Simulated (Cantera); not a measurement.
Input: 1 mol C₂F₆, 0.022 mol CH₄, at 2498.15 K and 7.13 Torr.

These are equilibrium values from Cantera (NASA tables, ideal gas, pure condensed phases), not measurements of a reactor. Candidate condensed phases: C, C₆H₆, C₇H₈, C₈H₁₈; 95 gas species. The feed counts by its element totals alone. Gases not in the tables: C₂F₆ and larger saturated fluorocarbons. The numbers say what is thermodynamically allowed, not how fast it happens.

Base state: F 0.577, CF₂ 0.364, HF 0.0208, CF 0.0187, CF₄ 0.0144, CF₃ 0.00564, C₃ 5.08e-5, C₂F₂ 3.70e-5 (mole fractions); condensed: C(graphite).

Q: What changes in the equilibrium state with this change: C₂F₆ replaced by CF₄?

A: 
```tsv
species	before	after
F	0.577	0.620
CF₂	0.364	0.315
HF	0.0208	0.0301
CF	0.0187	0.0151
CF₄	0.0144	0.0144
C₃	5.08e-5	2.12e-5
C₂F₂	3.70e-5	2.39e-5
C	1.71e-5	1.28e-5
CF₃	0.00564	0.00526
C(graphite), mol	0.318	0
```

Q: What changes in the equilibrium state with this change: CH₄ from 0.022 to 0.0096 mol?

A: 
```tsv
species	before	after
F	0.577	0.581
CF₂	0.364	0.370
CF	0.0187	0.0189
HF	0.0208	0.00912
CF₄	0.0144	0.0148
CF₃	0.00564	0.00579
C₂F₂	3.70e-5	3.76e-5
C	1.71e-5	1.71e-5
C₃	5.08e-5	5.08e-5
C(graphite), mol	0.318	0.286
```
